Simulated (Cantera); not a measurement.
**Reactions in the system H-N-O-V**

Cantera with NASA thermochemical tables; ideal gases at 1 bar, condensed phases pure. Values are per mole of reaction as written; species without (g) are pure solids or liquids, kept so even where they would boil at 1 bar. VN, VO: taken at fixed stoichiometry.

6 NO(g) + 2 VO ⇌ V2O5 + 3 N2O(g)

```
T (K)  ΔH° (kJ)  ΔS° (J/K)  ΔG° (kJ)  log10 K  condensed phases
-----  --------  ---------  --------  -------  ----------------
300      -989.9     -552.2    -824.3   143.51    VO(s), V2O5(s)
950      -916.0     -471.9    -467.7    25.72    VO(s), V2O5(l)
1025     -913.6     -469.4    -432.4    22.04    VO(s), V2O5(l)
1100     -911.3     -467.3    -397.3    18.87    VO(s), V2O5(l)
1175     -909.3     -465.5    -362.3    16.11    VO(s), V2O5(l)
1250     -907.4     -463.9    -327.5    13.68    VO(s), V2O5(l)
1325     -905.7     -462.6    -292.7    11.54    VO(s), V2O5(l)
1400     -904.1     -461.5    -258.1     9.63    VO(s), V2O5(l)
```

2 VN + 5 H2O(g) ⇌ 10 H(g) + 2 N(g) + V2O5

```json
[
 {"T (K)": "300", "ΔH° (kJ)": "3218.4", "ΔS° (J/K)": "566.5", "ΔG° (kJ)": "3048.4", "log10 K": "-530.77", "condensed phases": "VN(s), V2O5(s)"},
 {"T (K)": "950", "ΔH° (kJ)": "3371.4", "ΔS° (J/K)": "793.6", "ΔG° (kJ)": "2617.5", "log10 K": "-143.92", "condensed phases": "VN(s), V2O5(l)"},
 {"T (K)": "1025", "ΔH° (kJ)": "3381.0", "ΔS° (J/K)": "803.3", "ΔG° (kJ)": "2557.6", "log10 K": "-130.34", "condensed phases": "VN(s), V2O5(l)"},
 {"T (K)": "1100", "ΔH° (kJ)": "3390.1", "ΔS° (J/K)": "811.9", "ΔG° (kJ)": "2497.0", "log10 K": "-118.57", "condensed phases": "VN(s), V2O5(l)"},
 {"T (K)": "1175", "ΔH° (kJ)": "3398.6", "ΔS° (J/K)": "819.4", "ΔG° (kJ)": "2435.9", "log10 K": "-108.28", "condensed phases": "VN(s), V2O5(l)"},
 {"T (K)": "1250", "ΔH° (kJ)": "3406.7", "ΔS° (J/K)": "826.0", "ΔG° (kJ)": "2374.2", "log10 K": "-99.21", "condensed phases": "VN(s), V2O5(l)"},
 {"T (K)": "1325", "ΔH° (kJ)": "3414.3", "ΔS° (J/K)": "832.0", "ΔG° (kJ)": "2312.0", "log10 K": "-91.14", "condensed phases": "VN(s), V2O5(l)"},
 {"T (K)": "1400", "ΔH° (kJ)": "3421.5", "ΔS° (J/K)": "837.2", "ΔG° (kJ)": "2249.4", "log10 K": "-83.92", "condensed phases": "VN(s), V2O5(l)"}
]
```
